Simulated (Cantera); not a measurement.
SiF₄ + CH₄ + H₂ + C₂H₂ (silicon carbide growth)

Input: 1 mol SiF₄, 0.59 mol CH₄, 150 mol H₂, a varied amount of C₂H₂, at 100000 Pa.

Cantera equilibrium calculation (NASA polynomials, part measured and part estimated; ideal gas, pure solids and liquids). Candidate condensed phases: C, C₆H₆, C₇H₈, C₈H₁₈, Si, SiC; 113 gas species. The tables' values for SiF₂, SiF₃ are old estimates. Equilibrium is a limit: real reactors are often held back by kinetics, nucleation or transport.

Stable condensed phases:

```
T in K \ n(C₂H₂) in mol
         0.053 0.064 0.077 0.093  0.11  0.14  0.17   0.2  0.24  0.29  0.36  0.43  0.52
   2048      A     A     A     A     A     A     B     B     B     B     B     B     B
   1998      A     A     A     B     B     B     B     B     B     B     B     B     B
   1948      B     B     B     B     B     B     B     B     B     B     B     B     B
   1898      B     B     B     B     B     B     B     B     B     B     B     B     B
   1848      B     B     B     B     B     B     B     B     B     B     B     B     B
   1798      B     B     B     B     B     B     B     B     B     B     B     B     B
   1748      B     B     B     B     B     B     B     B     B     B     B     B     B
   1698      B     B     B     B     B     B     B     B     B     B     B     B     B
   1648      B     B     B     B     B     B     B     B     B     B     B     B     B
   1598      B     B     B     B     B     B     B     B     B     B     B     B     B
   1548      B     B     B     B     B     B     B     B     B     B     B     B     B
   1498      B     B     B     B     B     B     B     B     B     B     B     B     B
   1448      B     B     B     B     B     B     B     B     B     B     B     B     B
```

A: SiC; B: C + SiC.
